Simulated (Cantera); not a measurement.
Cantera run, input and output.

```python
import numpy as np
import cantera as ct

gas = ct.Solution("gri30.yaml")
gas.TP = 300, 230000
flame = ct.CounterflowDiffusionFlame(gas, width=0.02)
flame.fuel_inlet.X, flame.fuel_inlet.T = {'C2H6': 1}, 550
flame.oxidizer_inlet.X, flame.oxidizer_inlet.T = {'O2': 0.24, 'N2': 0.76}, 575
flame.set_refine_criteria(ratio=3, slope=0.12, curve=0.24, prune=0.03)
show = ['OH', 'H', 'NO', 'CO', 'C2H2']

rows = []
print(f"{'mdot':>8s}{'a_max':>10s}{'a_mean':>10s}{'Tmax/K':>9s}" + "".join(f"{s:>11s}" for s in show) + "   (peak mole fractions)")
for i, mdot in enumerate([0.57, 0.87, 1.3, 2, 3, 4.6, 6.9]):  # kg/m2/s on the oxidiser side
    flame.oxidizer_inlet.mdot, flame.fuel_inlet.mdot = mdot, 1.2 * mdot
    flame.solve(loglevel=0, auto=(i == 0))
    if flame.T.max() < max(550, 575) + 100:
        print(f"{mdot:8.3g}  no burning solution found from the previous one")
        break
    dT = np.abs(np.gradient(flame.T, flame.grid))
    rows.append([flame.strain_rate("max"), flame.strain_rate("mean"), flame.T.max(),
                 *(flame.X[gas.species_index(s)].max() for s in show), max(dT[0], dT[-1]) / dT.max()])
    print(f"{mdot:8.3g}{rows[-1][0]:10.1f}{rows[-1][1]:10.1f}{rows[-1][2]:9.1f}" + "".join(f"{x:11.3e}" for x in rows[-1][3:-1]))
```

Result:

```
    mdot     a_max    a_mean   Tmax/K         OH          H         NO         CO       C2H2   (peak mole fractions)
    0.57     260.3      43.1   2389.4  1.060e-02  3.801e-03  6.136e-04  8.413e-02  5.351e-02
    0.87     387.6      65.7   2358.0  1.082e-02  4.120e-03  5.361e-04  8.222e-02  5.203e-02
     1.3     566.5      98.2   2328.6  1.101e-02  4.454e-03  4.783e-04  8.060e-02  5.021e-02
       2     850.4     151.1   2300.3  1.119e-02  4.856e-03  4.270e-04  7.939e-02  4.807e-02
       3    1244.7     226.6   2275.9  1.132e-02  5.265e-03  3.831e-04  7.861e-02  4.588e-02
     4.6    1855.3     347.5   2247.2  1.129e-02  5.674e-03  3.342e-04  7.781e-02  4.332e-02
     6.9    2698.3     521.3   2216.4  1.111e-02  6.023e-03  2.847e-04  7.725e-02  4.048e-02
```

Model: GRI-Mech 3.0 (53 species, 325 reactions), integrated in Cantera. GRI-Mech 3.0 has no aromatics or soot, which form on the fuel side of real flames. The maximum strain rate includes the flame's own expansion and is several times the mean.
